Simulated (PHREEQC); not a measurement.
PHREEQC input (ion-association model, wateq4f.dat):

```
SOLUTION_MASTER_SPECIES
  An  An-  0  An  62.0  # stands for a non-complexing anion
SOLUTION_SPECIES
  An- = An-
    -log_k 0
    -gamma 3.0 0
PHASES
  Fix_H+
    H+ = H+
    -log_k 0
SOLUTION 1
  temp 25
  units mmol/kgw
  pH 7 charge
  S(6) 0.0025
  Cu(2) 0.0025
  Na 50
  An 50
END
SELECTED_OUTPUT 1
  -reset false
  -pH true
  -pe true
  -ionic_strength true
  -water true
  -totals Cu Na S Cu(1) Cu(2) S(-2) S(6)
  -molalities Hfo_wOH Hfo_wOH2+ Hfo_wO- Hfo_sOH Hfo_sOH2+ Hfo_sO- Hfo_sOCu+ Hfo_wOCu+ Hfo_wSO4- Hfo_wOHSO4-2
  -saturation_indices Tenorite Brochantite Antlerite Mirabilite Chalcanthite
USER_PUNCH 1
  -headings sigma psi
  10 PUNCH EDL("sigma", "Hfo"), EDL("psi", "Hfo")
PRINT
  -reset false
USE solution 1
SURFACE 1
  Hfo_wOH 6.96629e-05 600 0.031
  Hfo_sOH 1.74157e-06
EQUILIBRIUM_PHASES 1
  Fix_H+ -4 HAn 10
    -force_equality true
  O2(g) -0.68 10
END
# ... the last block is repeated for the other 12 points of pH, with NaOH or the acid as the point needs
```

Selected output (columns that matter, 13 of 13 rows; pH added in front):

```
pH	mu	Cu	Na	S	m_Hfo_wOH	m_Hfo_wOH2+	m_Hfo_wO-	si_Tenorite	si_Brochantite	si_Antlerite	si_Mirabilite	si_Chalcanthite	sigma	psi
4	0.050151	2.4919e-06	0.05	1.2071e-07	1.2399e-05	5.4819e-05	6.4245e-08	-5.5412	-22.33	-17.358	-8.9681	-10.588	0.27525	0.15644
4.67	0.050052	2.3762e-06	0.05	3.0638e-07	2.4954e-05	4.2156e-05	3.3839e-07	-4.2217	-17.986	-14.333	-8.5616	-10.202	0.20532	0.14152
5.33	0.050024	1.6213e-06	0.05	9.0067e-07	3.7316e-05	2.945e-05	1.0832e-06	-3.0683	-14.223	-11.724	-8.0928	-9.8998	0.13982	0.12203
6	0.050013	4.5172e-07	0.05	1.8727e-06	4.6712e-05	1.8846e-05	2.6525e-06	-2.2894	-12.13	-10.409	-7.7748	-10.143	0.089312	0.099632
6.67	0.050007	5.2202e-08	0.05	2.3962e-06	5.1189e-05	1.2413e-05	4.836e-06	-1.9749	-12.104	-10.699	-7.6677	-11.061	0.051225	0.073076
7.33	0.050005	1.5865e-08	0.05	2.49e-06	5.2467e-05	9.1222e-06	6.9132e-06	-1.8301	-12.829	-11.568	-7.651	-12.22	0.024316	0.04258
8	0.050008	1.6353e-08	0.050005	2.4993e-06	5.2532e-05	7.2014e-06	8.7788e-06	-1.7276	-13.757	-12.598	-7.6493	-13.456	0.0046455	0.0090514
8.67	0.050014	2.0136e-08	0.050013	2.4999e-06	5.1996e-05	5.7516e-06	1.0768e-05	-1.6311	-14.711	-13.649	-7.6491	-14.699	-0.013316	-0.025072
9.33	0.050037	2.6743e-08	0.050038	2.5e-06	5.0595e-05	4.3054e-06	1.3621e-05	-1.5072	-15.536	-14.598	-7.6487	-15.895	-0.035785	-0.057376
10	0.050137	4.13e-08	0.050142	2.5e-06	4.7249e-05	2.7611e-06	1.8523e-05	-1.3186	-16.122	-15.372	-7.6474	-17.047	-0.069506	-0.087355
10.67	0.050595	7.895e-08	0.050605	2.5e-06	4.0506e-05	1.4107e-06	2.6645e-05	-1.0384	-16.342	-15.873	-7.6415	-18.108	-0.11916	-0.11369
11.33	0.052669	1.9793e-07	0.052685	2.5e-06	2.9644e-05	5.2309e-07	3.8485e-05	-0.6448	-16.094	-16.018	-7.6155	-19.041	-0.18629	-0.13527
12	0.062583	7.1052e-07	0.062607	2.5e-06	1.5468e-05	1.0258e-07	5.3434e-05	-0.1242	-15.38	-15.825	-7.5059	-19.889	-0.26984	-0.14976
```

Complexes and solids missing from the database can't appear. The database's constant for dissolved Cu(OH)2 is higher than later reviews accept.
